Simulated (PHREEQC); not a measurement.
PHREEQC input (ion-association model, wateq4f.dat):

```
SOLUTION 1
  temp 20
  units mol/kgw
  pH 7 charge
  C(4) 0.0067
  Na 0.00689
  F 0.00019
END
```

Output (species under 1e-12 mol/kgw left out):

```
Initial solution 1.

-----------------------------Solution composition------------------------------

	Elements           Molality       Moles

	C(4)              6.700e-03   6.700e-03
	F                 1.900e-04   1.900e-04
	Na                6.890e-03   6.890e-03

----------------------------Description of solution----------------------------

                                       pH  =   8.286      Charge balance
                                       pe  =   4.000
                        Activity of water  =   1.000
                 Ionic strength (mol/kgw)  =   6.932e-03
                       Mass of water (kg)  =   1.000e+00
                 Total alkalinity (eq/kg)  =   6.700e-03
                       Total CO2 (mol/kg)  =   6.700e-03
                       Temperature (°C)  =  20.00
                  Electrical balance (eq)  =  -3.440e-17
 Percent error, 100*(Cat-|An|)/(Cat+|An|)  =  -0.00
                               Iterations  =   8
                                  Total H  = 1.110190e+02
                                  Total O  = 5.552624e+01

----------------------------Distribution of species----------------------------

                                               Log       Log       Log    mole V
   Species          Molality    Activity  Molality  Activity     Gamma  cm³/mol

   OH-             1.433e-06   1.312e-06    -5.844    -5.882    -0.038     (0)
   H+              5.594e-09   5.175e-09    -8.252    -8.286    -0.034      0.00
   H2O             5.551e+01   9.998e-01     1.744    -0.000     0.000     18.05
C(4)          6.700e-03
   HCO3-           6.531e-03   6.002e-03    -2.185    -2.222    -0.037     (0)
   CO2             7.473e-05   7.485e-05    -4.127    -4.126     0.001     (0)
   CO3-2           6.848e-05   4.884e-05    -4.164    -4.311    -0.147     (0)
   NaHCO3          2.122e-05   2.125e-05    -4.673    -4.673     0.001     (0)
   NaCO3-          4.821e-06   4.431e-06    -5.317    -5.354    -0.037     (0)
F             1.900e-04
   F-              1.894e-04   1.733e-04    -3.723    -3.761    -0.038     (0)
   NaF             6.270e-07   6.280e-07    -6.203    -6.202     0.001     (0)
   HF              1.229e-09   1.231e-09    -8.911    -8.910     0.001     (0)
Na            6.890e-03
   Na+             6.863e-03   6.296e-03    -2.163    -2.201    -0.037     (0)
   NaHCO3          2.122e-05   2.125e-05    -4.673    -4.673     0.001     (0)
   NaCO3-          4.821e-06   4.431e-06    -5.317    -5.354    -0.037     (0)
   NaF             6.270e-07   6.280e-07    -6.203    -6.202     0.001     (0)

------------------------------Saturation indices-------------------------------

  Phase               SI** log IAP   log K(293 K,   1 atm)

  CO2(g)           -2.72     -4.13   -1.41  CO2
  H2(g)           -24.57    -27.70   -3.13  H2
  H2O(g)           -1.64     -0.00    1.64  H2O
  Nahcolite        -3.83     -4.42   -0.59  NaHCO3
  Natron           -7.21     -8.71   -1.51  Na2CO3:10H2O
  O2(g)           -35.77    -38.62   -2.85  O2
  Thermonatrite    -8.87     -8.71    0.16  Na2CO3:H2O
  Trona           -12.57    -13.14   -0.57  NaHCO3:Na2CO3:2H2O

**For a gas, SI = log10(fugacity). Fugacity = pressure * phi / 1 atm.
  For ideal gases, phi = 1.
```

This is a speciation only: nothing precipitates in the calculation. Species that the database lacks are ignored. Rows of some solids may be left out of the saturation table. The pe isn't typed and stays at its default of 4, so the indices of metals, sulfur and redox gases mean little.
